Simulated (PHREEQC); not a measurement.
Part of a PHREEQC output (ion-association model, wateq4f.dat) (species under 1e-09 mol/kgw left out):

```
Initial solution 1.

-----------------------------Solution composition------------------------------

	Elements           Molality       Moles

	Li                9.600e-05   9.600e-05
	Ni                3.100e-02   3.100e-02
	S(6)              1.910e-01   1.910e-01

----------------------------Description of solution----------------------------

                                       pH  =   0.874      Charge balance
                                       pe  =   4.000
                        Activity of water  =   0.994
                 Ionic strength (mol/kgw)  =   2.654e-01
                       Mass of water (kg)  =   1.000e+00
                 Total alkalinity (eq/kg)  =  -3.200e-01
                       Temperature (°C)  =  25.00
                  Electrical balance (eq)  =   1.049e-11
 Percent error, 100*(Cat-|An|)/(Cat+|An|)  =   0.00
                               Iterations  =  10
                                  Total H  = 1.113324e+02
                                  Total O  = 5.627041e+01

----------------------------Distribution of species----------------------------

                                               Log       Log       Log    mole V
   Species          Molality    Activity  Molality  Activity     Gamma  cm³/mol

   H+              1.697e-01   1.335e-01    -0.770    -0.874    -0.104      0.00
   H2O             5.551e+01   9.935e-01     1.744    -0.003     0.000     18.07
Li            9.600e-05
   Li+             9.259e-05   6.858e-05    -4.033    -4.164    -0.130     (0)
   LiSO4-          3.411e-06   2.458e-06    -5.467    -5.609    -0.142     (0)
Ni            3.100e-02
   Ni+2            2.147e-02   6.318e-03    -1.668    -2.199    -0.531     (0)
   NiSO4           9.516e-03   1.012e-02    -2.022    -1.995     0.027     (0)
   Ni(SO4)2-2      1.516e-05   4.461e-06    -4.819    -5.351    -0.531     (0)
S(6)          1.910e-01
   HSO4-           1.503e-01   1.066e-01    -0.823    -0.972    -0.149     (0)
   SO4-2           3.121e-02   8.211e-03    -1.506    -2.086    -0.580     (0)
   NiSO4           9.516e-03   1.012e-02    -2.022    -1.995     0.027     (0)
   Ni(SO4)2-2      1.516e-05   4.461e-06    -4.819    -5.351    -0.531     (0)
   LiSO4-          3.411e-06   2.458e-06    -5.467    -5.609    -0.142     (0)

------------------------------Saturation indices-------------------------------

  Phase               SI** log IAP   log K(298 K,   1 atm)

  Bunsenite       -12.90     -0.45   12.45  NiO
  H2(g)            -9.75    -12.90   -3.15  H2
  H2O(g)           -1.51     -0.00    1.51  H2O
  Morenosite       -1.94     -4.30   -2.36  NiSO4:7H2O
  Ni(OH)2         -11.26     -0.46   10.80  Ni(OH)2
  Ni4(OH)6SO4     -37.65     -5.65   32.00  Ni4(OH)6SO4
  O2(g)           -63.70    -66.59   -2.89  O2
  Retgersite       -2.26     -4.30   -2.04  NiSO4:6H2O

**For a gas, SI = log10(fugacity). Fugacity = pressure * phi / 1 atm.
  For ideal gases, phi = 1.
```

### Question
What share of the S does its main species hold, and what mean charge does dissolved S carry?

### Answer
HSO4- holds 79 % of the S; over all its species the charge per S is -1.11.

No solid was allowed to form. Rows of some solids may be left out of the saturation table. The pe isn't typed and stays at its default of 4, so the indices of metals, sulfur and redox gases mean little.
